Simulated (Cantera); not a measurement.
Standard-state values (1 bar) from the NASA 1993 polynomials, evaluated with Cantera. Values are per mole of reaction as written; species without (g) are pure solids or liquids, kept so even where they would boil at 1 bar.

Q: Between 300 and 1400 K, where is each reaction favourable under standard conditions?
- 2 KHF₂ ⇌ 2 F₂(g) + H₂(g) + 2 K
- 2 F(g) + H(g) + K(g) ⇌ KHF₂

A: 
- 2 KHF₂ ⇌ 2 F₂(g) + H₂(g) + 2 K: ΔG° is 1725 kJ at 300 K and 1308 kJ at 1400 K; it stays positive (K < 1). ΔH° is 1790 kJ and ΔS° 344 J/K at 1400 K.
- 2 F(g) + H(g) + K(g) ⇌ KHF₂: ΔG° is -1251 kJ at 300 K and -757 kJ at 1400 K; it stays negative (K > 1). ΔH° is -1361 kJ and ΔS° -431 J/K at 1400 K.
